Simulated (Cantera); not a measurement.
An adiabatic, constant-volume homogeneous reactor starts with C2H4 : O2 : N2 = 1 : 1.3 : 4.9 (molar parts), at 1223 K and 10.0 bar.

Model: GRI-Mech 3.0 (53 species, 325 reactions), integrated in Cantera. GRI-Mech 3.0 was tuned for natural gas; its chemistry of ethylene as a main component is partial and can be far from experiment.

Question: Predict: time of steepest temperature rise; temperature at 2.00 s; equilibrium temperature; x(O2) at 2.00 s; x(NO) at 2.00 s; x(NO2) at 2.00 s; x(CH2O) at 2.00 s; x(N2O) at 2.00 s.

Answer: 
```json
{
  "time_of_steepest_temperature_rise": "0.522 ms",
  "temperature at 2.00 s": "2864 K",
  "equilibrium_temperature": "2864 K",
  "x(O2) at 2.00 s": "3.14e-6 (gas-phase equilibrium 3.14e-6)",
  "x(NO) at 2.00 s": "0.000130 (gas-phase equilibrium 0.000130)",
  "x(NO2) at 2.00 s": "1.73e-9 (gas-phase equilibrium 1.73e-9)",
  "x(CH2O) at 2.00 s": "4.09e-7 (gas-phase equilibrium 4.09e-7)",
  "x(N2O) at 2.00 s": "3.28e-8 (gas-phase equilibrium 3.28e-8)"
}
```
